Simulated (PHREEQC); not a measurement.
Part of a PHREEQC output (ion-association model, phreeqc.dat) (species under 1e-09 mol/kgw left out):

```
Initial solution 1.

-----------------------------Solution composition------------------------------

	Elements           Molality       Moles

	C(4)              2.100e-03   2.100e-03
	F                 5.200e-01   5.200e-01
	N(-3)             2.100e-03   2.100e-03
	Na                2.600e-01   2.600e-01
	S(-2)             6.200e-04   6.200e-04

----------------------------Description of solution----------------------------

                                       pH  =   2.876      Charge balance
                                       pe  =   4.000
    Specific Conductance (µS/cm,  11°C)  = 12002
                        Density (g/cm³)  =   1.01237
                               Volume (L)  =   1.00385
                        Activity of water  =   0.988
                 Ionic strength (mol/kgw)  =   2.525e-01
                       Mass of water (kg)  =   1.000e+00
                 Total alkalinity (eq/kg)  =  -2.579e-01
                       Total CO2 (mol/kg)  =   2.100e-03
                       Temperature (°C)  =  11.00
                  Electrical balance (eq)  =  -1.564e-17
 Percent error, 100*(Cat-|An|)/(Cat+|An|)  =  -0.00
                               Iterations  =   8
                                  Total H  = 1.112800e+02
                                  Total O  = 5.551042e+01

----------------------------Distribution of species----------------------------

                                               Log       Log       Log    mole V
   Species          Molality    Activity  Molality  Activity     Gamma  cm³/mol

   H+              1.681e-03   1.332e-03    -2.774    -2.876    -0.101      0.00
   H2O             5.551e+01   9.883e-01     1.744    -0.005     0.000     18.02
C(4)          2.100e-03
   CO2             2.099e-03   2.225e-03    -2.678    -2.653     0.025     33.72
   HCO3-           7.886e-07   5.807e-07    -6.103    -6.236    -0.133     24.37
   NaHCO3          6.181e-08   6.551e-08    -7.209    -7.184     0.025      1.80
   (CO2)2          5.192e-08   5.503e-08    -7.285    -7.259     0.025     67.43
F             5.200e-01
   HF              1.664e-01   1.764e-01    -0.779    -0.754     0.025     11.71
   F-              1.627e-01   1.127e-01    -0.789    -0.948    -0.159     -1.25
   HF2-            8.981e-02   6.673e-02    -1.047    -1.176    -0.129     21.56
   NaF             1.130e-02   1.198e-02    -1.947    -1.922     0.025      6.61
N(-3)         2.100e-03
   NH4+            2.100e-03   1.395e-03    -2.678    -2.855    -0.178     17.68
Na            2.600e-01
   Na+             2.487e-01   1.846e-01    -0.604    -0.734    -0.129     -1.72
   NaF             1.130e-02   1.198e-02    -1.947    -1.922     0.025      6.61
   NaHCO3          6.181e-08   6.551e-08    -7.209    -7.184     0.025      1.80
S(-2)         6.200e-04
   H2S             6.199e-04   6.571e-04    -3.208    -3.182     0.025     37.10
   HS-             5.045e-08   3.497e-08    -7.297    -7.456    -0.159     20.09

------------------------------Saturation indices-------------------------------

  Phase               SI** log IAP   log K(284 K,   1 atm)

  CO2(g)           -1.37     -2.65   -1.28  CO2
  H2(g)           -13.78    -16.84   -3.06  H2
  H2O(g)           -1.89     -0.01    1.88  H2O
  H2S(g)           -2.30    -10.33   -8.03  H2S
  NH3(g)          -11.78     -9.68    2.10  NH3
  O2(g)           -60.68    -63.46   -2.78  O2
  Sulfur            5.34     10.57    5.23  S

**For a gas, SI = log10(fugacity). Fugacity = pressure * phi / 1 atm.
  For ideal gases, phi = 1.
```

**Question.** What share of the F does its main species hold, and what mean charge does dissolved F carry?

**Answer.** HF2- holds 35 % of the F; over all its species the charge per F is -0.49.

No solid was allowed to form. Away from 25 °C the constants follow the database's enthalpies or fits; those with neither stay at their 25 °C values. Rows of some solids may be left out of the saturation table. The pe isn't typed and stays at its default of 4, so the indices of metals, sulfur and redox gases mean little. The printed conductance leaves out ions that have no diffusion coefficient in the database. Solids whose constants lack an enthalpy keep their 25 °C log K in the table.
